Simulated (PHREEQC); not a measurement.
Part of a PHREEQC output (ion-association model, phreeqc.dat) (species under 1e-09 mol/kgw left out):

```
Initial solution 1.

-----------------------------Solution composition------------------------------

	Elements           Molality       Moles

	F                 7.300e-03   7.300e-03
	S(6)              1.400e-02   1.400e-02
	Si                6.500e-04   6.500e-04

----------------------------Description of solution----------------------------

                                       pH  =   1.714      Charge balance
                                       pe  =   4.000
    Specific Conductance (µS/cm,  20°C)  = 7208
                        Density (g/cm³)  =   0.99928
                               Volume (L)  =   1.00226
                        Activity of water  =   0.999
                 Ionic strength (mol/kgw)  =   2.943e-02
                       Mass of water (kg)  =   1.000e+00
                 Total alkalinity (eq/kg)  =  -3.530e-02
                       Temperature (°C)  =  20.00
                  Electrical balance (eq)  =  -1.233e-11
 Percent error, 100*(Cat-|An|)/(Cat+|An|)  =  -0.00
                               Iterations  =  12
                                  Total H  = 1.110459e+02
                                  Total O  = 5.556260e+01

----------------------------Distribution of species----------------------------

                                               Log       Log       Log    mole V
   Species          Molality    Activity  Molality  Activity     Gamma  cm³/mol

   H+              2.208e-02   1.933e-02    -1.656    -1.714    -0.058      0.00
   H2O             5.551e+01   9.993e-01     1.744    -0.000     0.000     18.05
F             7.300e-03
   HF              3.802e-03   3.828e-03    -2.420    -2.417     0.003     12.26
   SiF6-2          5.537e-04   2.967e-04    -3.257    -3.528    -0.271     42.73
   F-              1.705e-04   1.443e-04    -3.768    -3.841    -0.072     -1.26
   HF2-            2.386e-06   2.033e-06    -5.622    -5.692    -0.070     21.94
S(6)          1.400e-02
   HSO4-           7.203e-03   6.137e-03    -2.142    -2.212    -0.070     40.03
   SO4-2           6.797e-03   3.633e-03    -2.168    -2.440    -0.272     14.30
Si            6.500e-04
   SiF6-2          5.537e-04   2.967e-04    -3.257    -3.528    -0.271     42.73
   H4SiO4          9.629e-05   9.695e-05    -4.016    -4.013     0.003     52.53

------------------------------Saturation indices-------------------------------

  Phase               SI** log IAP   log K(293 K,   1 atm)

  Chalcedony       -0.40     -4.01   -3.61  SiO2
  H2(g)           -11.47    -14.56   -3.09  H2
  H2O(g)           -1.63     -0.00    1.63  H2O
  O2(g)           -62.06    -64.91   -2.85  O2
  Quartz            0.04     -4.01   -4.06  SiO2
  SiO2(a)          -1.26     -4.01   -2.75  SiO2

**For a gas, SI = log10(fugacity). Fugacity = pressure * phi / 1 atm.
  For ideal gases, phi = 1.
```

Question: What share of the S does its main species hold, and what mean charge does dissolved S carry?

Answer: HSO4- holds 51 % of the S; over all its species the charge per S is -1.49.

This is a speciation only: nothing precipitates in the calculation. SiF6-2 is the database's only silicon fluoride. Rows of some solids may be left out of the saturation table. The pe isn't typed and stays at its default of 4, so the indices of metals, sulfur and redox gases mean little. The printed conductance leaves out ions that have no diffusion coefficient in the database.
